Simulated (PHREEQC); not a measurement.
PHREEQC input (ion-association model, phreeqc.dat):

```
SOLUTION 1
  temp 25
  units mmol/kgw
  pH 7 charge
  C(4) 1.5
  K 1.5
  S(6) 1.4
  Na 2.8
  Cl 42
  Li 42
END
```

Output (species under 1e-12 mol/kgw left out):

```
Initial solution 1.

-----------------------------Solution composition------------------------------

	Elements           Molality       Moles

	C(4)              1.500e-03   1.500e-03
	Cl                4.200e-02   4.200e-02
	K                 1.500e-03   1.500e-03
	Li                4.200e-02   4.200e-02
	Na                2.800e-03   2.800e-03
	S(6)              1.400e-03   1.400e-03

----------------------------Description of solution----------------------------

                                       pH  =   8.152      Charge balance
                                       pe  =   4.000
    Specific Conductance (µS/cm,  25°C)  = 4642
                        Density (g/cm³)  =   0.99839
                               Volume (L)  =   1.00375
                        Activity of water  =   0.998
                 Ionic strength (mol/kgw)  =   4.747e-02
                       Mass of water (kg)  =   1.000e+00
                 Total alkalinity (eq/kg)  =   1.500e-03
                       Total CO2 (mol/kg)  =   1.500e-03
                       Temperature (°C)  =  25.00
                  Electrical balance (eq)  =  -2.630e-12
 Percent error, 100*(Cat-|An|)/(Cat+|An|)  =  -0.00
                               Iterations  =   5
                                  Total H  = 1.110139e+02
                                  Total O  = 5.551630e+01

----------------------------Distribution of species----------------------------

                                               Log       Log       Log    mole V
   Species          Molality    Activity  Molality  Activity     Gamma  cm³/mol

   OH-             1.759e-06   1.433e-06    -5.755    -5.844    -0.089     -3.88
   H+              8.237e-09   7.050e-09    -8.084    -8.152    -0.068      0.00
   H2O             5.551e+01   9.985e-01     1.744    -0.001     0.000     18.07
C(4)          1.500e-03
   HCO3-           1.462e-03   1.216e-03    -2.835    -2.915    -0.080     24.97
   CO2             1.909e-05   1.930e-05    -4.719    -4.714     0.005     34.43
   CO3-2           1.692e-05   8.086e-06    -4.772    -5.092    -0.321     -4.55
   NaHCO3          1.561e-06   1.579e-06    -5.806    -5.802     0.005      1.80
   NaCO3-          4.219e-07   3.477e-07    -6.375    -6.459    -0.084     -0.64
   (CO2)2          6.762e-12   6.837e-12   -11.170   -11.165     0.005     68.87
Cl            4.200e-02
   Cl-             4.200e-02   3.434e-02    -1.377    -1.464    -0.087     18.25
K             1.500e-03
   K+              1.494e-03   1.219e-03    -2.826    -2.914    -0.088      9.16
   KSO4-           6.157e-06   5.120e-06    -5.211    -5.291    -0.080     34.28
Li            4.200e-02
   Li+             4.189e-02   3.502e-02    -1.378    -1.456    -0.078     -1.24
   LiSO4-          1.103e-04   9.135e-05    -3.957    -4.039    -0.082     (0)
Na            2.800e-03
   Na+             2.790e-03   2.309e-03    -2.554    -2.637    -0.082     -1.22
   NaSO4-          8.317e-06   6.915e-06    -5.080    -5.160    -0.080     15.39
   NaHCO3          1.561e-06   1.579e-06    -5.806    -5.802     0.005      1.80
   NaCO3-          4.219e-07   3.477e-07    -6.375    -6.459    -0.084     -0.64
S(6)          1.400e-03
   SO4-2           1.275e-03   5.975e-04    -2.894    -3.224    -0.329     15.22
   LiSO4-          1.103e-04   9.135e-05    -3.957    -4.039    -0.082     (0)
   NaSO4-          8.317e-06   6.915e-06    -5.080    -5.160    -0.080     15.39
   KSO4-           6.157e-06   5.120e-06    -5.211    -5.291    -0.080     34.28
   HSO4-           4.969e-10   4.096e-10    -9.304    -9.388    -0.084     40.45

------------------------------Saturation indices-------------------------------

  Phase               SI** log IAP   log K(298 K,   1 atm)

  CO2(g)           -3.25     -4.71   -1.47  CO2
  H2(g)           -24.35    -27.45   -3.10  H2
  H2O(g)           -1.50     -0.00    1.50  H2O
  Halite           -5.67     -4.10    1.57  NaCl
  O2(g)           -34.58    -37.47   -2.89  O2
  Sylvite          -5.28     -4.38    0.90  KCl

**For a gas, SI = log10(fugacity). Fugacity = pressure * phi / 1 atm.
  For ideal gases, phi = 1.
```

Precipitation was switched off in this run. Complexes and solids missing from the database can't appear. Rows of some solids may be left out of the saturation table. The pe isn't typed and stays at its default of 4, so the indices of metals, sulfur and redox gases mean little.
